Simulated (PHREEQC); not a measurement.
NaOH is added in steps, without added water, to 1 kg of water holding 0.036 mol/kgw HF, 0.024 mol/kgw (CH3)4NF, 5.8e-06 mol/kgw H4SiO4 and 0.00013 mol/kgw HCl, at 25 °C. Oxygen is held at 0.21 atm. The system is closed to CO2. Solids allowed: SiO2(a), Halite. Others were left out.

Base run: PHREEQC, ion-association model, phreeqc.dat. Each further column changes one thing. The table gives pH.

```
NaOH added (mol)   base  HF from 0.036 to 0.0036 mol/kgw  0.0012 mol/kgw NaOH added  temperature from 25 to 60 °C  no solid may form
----------------  -----  -------------------------------  -------------------------  ----------------------------  -----------------
0                  2.95                             3.96                       2.98                           [?]               2.95
0.006333           3.13                            11.34                       3.17                          3.41               3.13
0.01267            3.32                              [?]                       3.36                          3.60               3.32
0.019              3.53                            12.09                       3.58                          3.82               3.53
0.02533            3.80                            12.24                       3.87                          4.09               3.80
0.03167            4.25                            12.35                       4.40                          4.54               4.25
0.038             11.17                              [?]                      11.38                         10.18              11.17
```

Q: What belongs in the gaps?

A: 
- 0, temperature from 25 to 60 °C: 3.21
- 0.01267, HF from 0.036 to 0.0036 mol/kgw: 11.87
- 0.038, HF from 0.036 to 0.0036 mol/kgw: 12.43

(CH3)4N+ isn't in the database: it is added as a free cation with an ion size of 4 Å. SiF6-2 is the database's only silicon fluoride. At this temperature some constants are extrapolated from 25 °C, and those without enthalpy data are left unchanged.
